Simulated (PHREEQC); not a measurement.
Dissolve 0.0017 mol/kgw KOH, 0.0024 mol/kgw K2SiO3 and 0.059 mol/kgw (CH3)4NCl at 30 °C. Closed to the air; pH follows from the charge balance.

Computed with PHREEQC (ion-association model, phreeqc.dat).

Q: Give the saturation index SI = log(IAP/K) of SiO2(a) (SiO2), Sylvite (KCl), Quartz (SiO2), Chalcedony (SiO2), before anything precipitates. Which could form?

A: SiO2(a) -1.65; Sylvite -4.54; Quartz -0.42; Chalcedony -0.83. All of them are undersaturated. (pH 11.34.)

(CH3)4N+ isn't in the database: it is added as a free cation with an ion size of 4 Å.
